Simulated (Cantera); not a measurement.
An adiabatic, constant-volume homogeneous reactor starts with 3.58 % C2H4, 20.2 % O2, 76.2 % N2, at 1450 K and 1.09 atm.

Detailed kinetics in Cantera: GRI-Mech 3.0 (53 species, 325 reactions). GRI-Mech 3.0 was tuned for natural gas; its chemistry of ethylene as a main component is partial and can be far from experiment.

One state of this run: T (K) = 2665; P (bar) = 2.06; x C2H4 = <1e-12; x O2 = 0.0939; x HCO = 6.80e-9; x CH2O = 2.47e-11; x CH2CO = <1e-12; x C2H6 = <1e-12. x: mole fraction; the columns are a selection and need not sum to one.

Task: Which value of t (s) does it belong to?
(A) 0.00887
(B) 0.000180
(C) 8.28e-5
(D) 8.00e-6

Result: B, 0.000180
